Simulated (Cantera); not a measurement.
A Cantera script and what it prints.

```python
import numpy as np
import cantera as ct

gas_names = [...]  # 136 gases of nasa_gas.yaml made of C, H, N, O
cond_names = """
    C(gr) C6H6(L) C7H8(L) C8H18(L),n-octa H2O(s) H2O(L)
""".split()


# ... load() reads the species with a 1 bar reference pressure and builds the phases ...
atoms = {
    'C2H2': {'C': 2, 'H': 2},
    'O2': {'O': 2},
    'N2': {'N': 2},
}
top_T = {'C(gr)': 4500}  # K; cautious upper limits of use, not melting points


# ... equilibrate(T, P, feed) seeds the gas with the atoms and calls Mixture.equilibrate('TP', solver="vcs", rtol=1e-11, max_steps=5000) ...
results = []
feed = {'C2H2': 1, 'O2': 0.7, 'N2': 19}  # mol
T = 1250  # K
for P in [10, 72, 520, 3700, 27000, 190000, 1400000, 10000000]:
    mix = equilibrate(T, P, feed)
    results.append((T, P, feed, dict(zip(mix.species_names, mix.species_moles))))

top = {s: max(r[3][s] / sum(r[3][g] for g in gas_names) for r in results) for s in gas_names}
cols = sorted((s for s in top if top[s] > 1e-05), key=lambda s: -top[s])[:5]
seen = [c for c in cond_names if any(r[3].get(c, 0) > 1e-12 for r in results)]
print("log10 of partial pressures in bar; condensed amounts in mol")
print(f"{'P/Pa':>10s}" + "".join(f"{s[:9]:>10s}" for s in cols + seen))
for T, P, feed, n in results:
    ng = sum(n[g] for g in gas_names)
    print(f"{P:10.4g}" + "".join(f"{np.log10(max(n[s] / ng * P / 1e5, 1e-99)):10.3f}" for s in cols)
          + "".join(f"{n.get(c, 0):10.4g}" for c in seen))
```

It prints:

```
log10 of partial pressures in bar; condensed amounts in mol
      P/Pa        N2        CO        H2       H2O       CO2     C(gr)
        10    -4.052    -5.184    -5.331   -12.337   -12.385    0.5994
        72    -3.194    -4.327    -4.473   -10.622   -10.671    0.5994
       520    -2.336    -3.468    -3.615    -8.905    -8.953    0.5995
      3700    -1.483    -2.616    -2.762    -7.201    -7.249    0.5995
   2.7e+04    -0.620    -1.753    -1.899    -5.475    -5.523    0.5998
   1.9e+05     0.227    -0.907    -1.053    -3.783    -3.831     0.602
   1.4e+06     1.095    -0.049    -0.196    -2.067    -2.115    0.6174
     1e+07     1.952     0.752     0.602    -0.468    -0.514    0.6993
```

Equilibrium computed with Cantera from the NASA thermochemical tables; the gas is ideal and each condensed phase is pure. The ideal-gas law is rough above about 30 bar.
